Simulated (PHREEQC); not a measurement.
PHREEQC input (ion-association model, phreeqc.dat):

```
SOLUTION 1
  temp 93
  units mol/kgw
  pH 7 charge
  Cl 0.22
  Fe(2) 0.11
END
```

Output (species under 1e-12 mol/kgw left out):

```
Initial solution 1.

-----------------------------Solution composition------------------------------

	Elements           Molality       Moles

	Cl                2.200e-01   2.200e-01
	Fe(2)             1.100e-01   1.100e-01

----------------------------Description of solution----------------------------

                                       pH  =   4.630      Charge balance
                                       pe  =   4.000
    Specific Conductance (µS/cm,  93°C)  = 51564
                        Density (g/cm³)  =   0.97498
                               Volume (L)  =   1.03996
                        Activity of water  =   0.995
                 Ionic strength (mol/kgw)  =   3.164e-01
                       Mass of water (kg)  =   1.000e+00
                 Total alkalinity (eq/kg)  =  -1.204e-15
                       Temperature (°C)  =  93.00
                  Electrical balance (eq)  =   1.410e-13
 Percent error, 100*(Cat-|An|)/(Cat+|An|)  =   0.00
                               Iterations  =   8
                                  Total H  = 1.110125e+02
                                  Total O  = 5.550625e+01

----------------------------Distribution of species----------------------------

                                               Log       Log       Log    mole V
   Species          Molality    Activity  Molality  Activity     Gamma  cm³/mol

   H+              3.100e-05   2.342e-05    -4.509    -4.630    -0.122      0.00
   OH-             2.974e-08   1.883e-08    -7.527    -7.725    -0.198     -4.07
   H2O             5.551e+01   9.945e-01     1.744    -0.002     0.000     18.70
Cl            2.200e-01
   Cl-             2.132e-01   1.376e-01    -0.671    -0.861    -0.190     17.57
   FeCl+           6.787e-03   4.736e-03    -2.168    -2.325    -0.156     (0)
Fe(2)         1.100e-01
   Fe+2            1.032e-01   2.493e-02    -0.986    -1.603    -0.617    -18.58
   FeCl+           6.787e-03   4.736e-03    -2.168    -2.325    -0.156     (0)
   FeOH+           3.097e-05   2.097e-05    -4.509    -4.678    -0.169     (0)
   Fe(OH)2         8.699e-10   9.357e-10    -9.061    -9.029     0.032     (0)

------------------------------Saturation indices-------------------------------

  Phase               SI** log IAP   log K(366 K,   1 atm)

  H2(g)           -17.54    -20.65   -3.11  H2
  H2O(g)           -0.12     -0.00    0.12  H2O
  O2(g)           -30.10    -33.21   -3.11  O2

**For a gas, SI = log10(fugacity). Fugacity = pressure * phi / 1 atm.
  For ideal gases, phi = 1.
```

Precipitation was switched off in this run. Complexes and solids missing from the database can't appear. Constants without temperature data keep their 25 °C values here. Rows of some solids may be left out of the saturation table. The pe isn't typed and stays at its default of 4, so the indices of metals, sulfur and redox gases mean little. Solids whose constants lack an enthalpy keep their 25 °C log K in the table.
